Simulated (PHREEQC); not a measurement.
0.37 g of hydrous ferric oxide (600 m²/g; 0.2 weak and 0.005 strong sites per Fe, Dzombak-Morel constants, diffuse double layer) in 1 kg of water with 0.05 mol/kgw of an inert sodium salt and 0.012 mmol/kgw Na2HAsO4 and 1.2 mmol/kgw NaAsO2, at 25 °C; the pH is set by adding NaOH or the inert anion's acid. No oxygen is let in. The system is closed to CO2. No solid was allowed to form.

Base run: PHREEQC, ion-association model, wateq4f.dat. Each further column changes one thing. The table gives As sorbed (%).

```
pH     base  no electrostatic term (-no_edl)  background salt from 0.05 to 0.005 mol/kgw  oxide from 0.37 to 1.9 g/kgw
-----  ----  -------------------------------  ------------------------------------------  ----------------------------
4       0.0                              0.0                                         0.0                    (withheld)
5.33    0.0                              0.0                                         0.0                    (withheld)
6       0.0                              0.0                                         0.0                    (withheld)
6.67    0.0                              0.0                                         0.0                    (withheld)
8       0.0                              0.0                                         0.0                    (withheld)
9.33    0.0                              0.0                                         0.0                    (withheld)
10      0.0                              0.0                                         0.0                           0.0
10.67   0.0                              0.0                                         0.0                           0.0
12      0.0                              0.0                                         0.0                           0.0
```

Q: Some entries are withheld; supply them.

A: 
- 4, oxide from 0.37 to 1.9 g/kgw: 6.7
- 5.33, oxide from 0.37 to 1.9 g/kgw: 74.8
- 6, oxide from 0.37 to 1.9 g/kgw: 80.4
- 6.67, oxide from 0.37 to 1.9 g/kgw: 82.5
- 8, oxide from 0.37 to 1.9 g/kgw: 82.2
- 9.33, oxide from 0.37 to 1.9 g/kgw: 51.3
